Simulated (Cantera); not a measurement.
Input (Python, Cantera) and output of one run.

```python
import numpy as np
import cantera as ct

gas_names = """
    Fe FeO Fe(OH)2 H HO2 H2 H2O H2O2 H2S H2SO4 O OH O2 O3 S SH SO SO2 SO3 S2 S2O S8
""".split()
cond_names = """
    Fe(a) Fe(c) Fe(d) Fe(L) FeO(s) FeO(L) Fe(OH)2(s) Fe(OH)3(s) FeS(a) FeS(b) FeS(c) FeS(L) FeSO4(s)
    FeS2(s) Fe2O3(s) Fe2S3O12(s) Fe3O4(s) H2O(s) H2O(L) H2SO4(L) S(cr1) S(cr2) S(L)
""".split()


# ... load() reads the species with a 1 bar reference pressure and builds the phases ...
atoms = {
    'FeS2': {'Fe': 1, 'S': 2},
    'SO3': {'S': 1, 'O': 3},
    'H2O': {'H': 2, 'O': 1},
}
top_T = {'FeSO4(s)': 950, 'FeS2(s)': 1010, 'Fe2O3(s)': 1830, 'Fe2S3O12(s)': 1100, 'Fe3O4(s)': 1870}  # K; cautious upper limits of use, not melting points


# ... equilibrate(T, P, feed) seeds the gas with the atoms and calls Mixture.equilibrate('TP', solver="vcs", rtol=1e-11, max_steps=5000) ...
results = []
feed = {'FeS2': 1, 'SO3': 2.3, 'H2O': 0.074}  # mol
for P in [1000, 2100, 4600, 9800, 21000, 45000, 96000, 200000, 440000, 940000, 2000000]:
    for T in [1050, 1100, 1150, 1200, 1250, 1300, 1350, 1400, 1450, 1500, 1550, 1600]:
        mix = equilibrate(T, P, feed)
        results.append((T, P, feed, dict(zip(mix.species_names, mix.species_moles))))

for T, P, feed, n in results:
    print(f"{T:7g} {P:10.4g}  " + (" + ".join(c for c in cond_names if n.get(c, 0) > 1e-12) or "gas only"))
```

It prints:

```
   1050       1000  FeS(c) + Fe3O4(s)
   1100       1000  FeS(c) + Fe3O4(s)
   1150       1000  FeS(c) + Fe3O4(s)
   1200       1000  FeS(c) + Fe3O4(s)
   1250       1000  FeS(c) + Fe3O4(s)
   1300       1000  FeO(s)
   1350       1000  FeO(s)
   1400       1000  FeO(s)
   1450       1000  FeO(s)
   1500       1000  FeO(s)
   1550       1000  FeO(s)
   1600       1000  FeO(s)
   1050       2100  FeS(c) + Fe3O4(s)
   1100       2100  FeS(c) + Fe3O4(s)
   1150       2100  FeS(c) + Fe3O4(s)
   1200       2100  FeS(c) + Fe3O4(s)
   1250       2100  FeS(c) + Fe3O4(s)
   1300       2100  FeO(s) + FeS(c)
   1350       2100  FeO(s)
   1400       2100  FeO(s)
   1450       2100  FeO(s)
   1500       2100  FeO(s)
   1550       2100  FeO(s)
   1600       2100  FeO(s)
   1050       4600  FeS(c) + Fe3O4(s)
   1100       4600  FeS(c) + Fe3O4(s)
   1150       4600  FeS(c) + Fe3O4(s)
   1200       4600  FeS(c) + Fe3O4(s)
   1250       4600  FeS(c) + Fe3O4(s)
   1300       4600  FeS(c) + Fe3O4(s)
   1350       4600  FeO(s) + FeS(c)
   1400       4600  FeO(s)
   1450       4600  FeO(s)
   1500       4600  FeO(s)
   1550       4600  FeO(s)
   1600       4600  FeO(s)
   1050       9800  FeS(c) + Fe3O4(s)
   1100       9800  FeS(c) + Fe3O4(s)
   1150       9800  FeS(c) + Fe3O4(s)
   1200       9800  FeS(c) + Fe3O4(s)
   1250       9800  FeS(c) + Fe3O4(s)
   1300       9800  FeS(c) + Fe3O4(s)
   1350       9800  FeO(s) + FeS(c)
   1400       9800  FeO(s) + FeS(c)
   1450       9800  FeO(s)
   1500       9800  FeO(s)
   1550       9800  FeO(s)
   1600       9800  FeO(s)
   1050    2.1e+04  FeS(c) + Fe3O4(s)
   1100    2.1e+04  FeS(c) + Fe3O4(s)
   1150    2.1e+04  FeS(c) + Fe3O4(s)
   1200    2.1e+04  FeS(c) + Fe3O4(s)
   1250    2.1e+04  FeS(c) + Fe3O4(s)
   1300    2.1e+04  FeS(c) + Fe3O4(s)
   1350    2.1e+04  FeS(c) + Fe3O4(s)
   1400    2.1e+04  FeO(s) + FeS(c)
   1450    2.1e+04  FeO(s) + FeS(c)
   1500    2.1e+04  FeO(s)
   1550    2.1e+04  FeO(s)
   1600    2.1e+04  FeO(s)
   1050    4.5e+04  FeS(c) + Fe3O4(s)
   1100    4.5e+04  FeS(c) + Fe3O4(s)
   1150    4.5e+04  FeS(c) + Fe3O4(s)
   1200    4.5e+04  FeS(c) + Fe3O4(s)
   1250    4.5e+04  FeS(c) + Fe3O4(s)
   1300    4.5e+04  FeS(c) + Fe3O4(s)
   1350    4.5e+04  FeS(c) + Fe3O4(s)
   1400    4.5e+04  FeS(c) + Fe3O4(s)
   1450    4.5e+04  FeO(s) + FeS(c)
   1500    4.5e+04  FeO(s) + FeS(L)
   1550    4.5e+04  FeO(s) + FeS(L)
   1600    4.5e+04  FeO(s)
   1050    9.6e+04  FeS(c) + Fe3O4(s)
   1100    9.6e+04  FeS(c) + Fe3O4(s)
   1150    9.6e+04  FeS(c) + Fe3O4(s)
   1200    9.6e+04  FeS(c) + Fe3O4(s)
   1250    9.6e+04  FeS(c) + Fe3O4(s)
   1300    9.6e+04  FeS(c) + Fe3O4(s)
   1350    9.6e+04  FeS(c) + Fe3O4(s)
   1400    9.6e+04  FeS(c) + Fe3O4(s)
   1450    9.6e+04  FeO(s) + FeS(c)
   1500    9.6e+04  FeO(s) + FeS(L)
   1550    9.6e+04  FeO(s) + FeS(L)
   1600    9.6e+04  FeO(s) + FeS(L)
   1050      2e+05  FeS(c) + Fe3O4(s)
   1100      2e+05  FeS(c) + Fe3O4(s)
   1150      2e+05  FeS(c) + Fe3O4(s)
   1200      2e+05  FeS(c) + Fe3O4(s)
   1250      2e+05  FeS(c) + Fe3O4(s)
   1300      2e+05  FeS(c) + Fe3O4(s)
   1350      2e+05  FeS(c) + Fe3O4(s)
   1400      2e+05  FeS(c) + Fe3O4(s)
   1450      2e+05  FeS(c) + Fe3O4(s)
   1500      2e+05  FeO(s) + FeS(L)
   1550      2e+05  FeO(s) + FeS(L)
   1600      2e+05  FeO(s) + FeS(L)
   1050    4.4e+05  FeS(c) + Fe3O4(s)
   1100    4.4e+05  FeS(c) + Fe3O4(s)
   1150    4.4e+05  FeS(c) + Fe3O4(s)
   1200    4.4e+05  FeS(c) + Fe3O4(s)
   1250    4.4e+05  FeS(c) + Fe3O4(s)
   1300    4.4e+05  FeS(c) + Fe3O4(s)
   1350    4.4e+05  FeS(c) + Fe3O4(s)
   1400    4.4e+05  FeS(c) + Fe3O4(s)
   1450    4.4e+05  FeS(c) + Fe3O4(s)
   1500    4.4e+05  FeS(L) + Fe3O4(s)
   1550    4.4e+05  FeO(s) + FeS(L)
   1600    4.4e+05  FeO(s) + FeS(L)
   1050    9.4e+05  FeS(c) + Fe3O4(s)
   1100    9.4e+05  FeS(c) + Fe3O4(s)
   1150    9.4e+05  FeS(c) + Fe3O4(s)
   1200    9.4e+05  FeS(c) + Fe3O4(s)
   1250    9.4e+05  FeS(c) + Fe3O4(s)
   1300    9.4e+05  FeS(c) + Fe3O4(s)
   1350    9.4e+05  FeS(c) + Fe3O4(s)
   1400    9.4e+05  FeS(c) + Fe3O4(s)
   1450    9.4e+05  FeS(c) + Fe3O4(s)
   1500    9.4e+05  FeS(L) + Fe3O4(s)
   1550    9.4e+05  FeS(L) + Fe3O4(s)
   1600    9.4e+05  FeO(s) + FeS(L)
   1050      2e+06  FeS(c) + Fe3O4(s)
   1100      2e+06  FeS(c) + Fe3O4(s)
   1150      2e+06  FeS(c) + Fe3O4(s)
   1200      2e+06  FeS(c) + Fe3O4(s)
   1250      2e+06  FeS(c) + Fe3O4(s)
   1300      2e+06  FeS(c) + Fe3O4(s)
   1350      2e+06  FeS(c) + Fe3O4(s)
   1400      2e+06  FeS(c) + Fe3O4(s)
   1450      2e+06  FeS(c) + Fe3O4(s)
   1500      2e+06  FeS(L) + Fe3O4(s)
   1550      2e+06  FeS(L) + Fe3O4(s)
   1600      2e+06  FeS(L) + Fe3O4(s)
```

These are equilibrium values from Cantera (NASA tables, ideal gas, pure condensed phases), not measurements of a reactor. Metal and sulfide melt together well below either melting point, which pure phases cannot show. Mutual solubility and eutectic melting of coexisting phases are not modelled. The tables' stoichiometric FeO is somewhat more stable than real wüstite, so its field is too wide. FeO, FeS: taken at fixed stoichiometry.
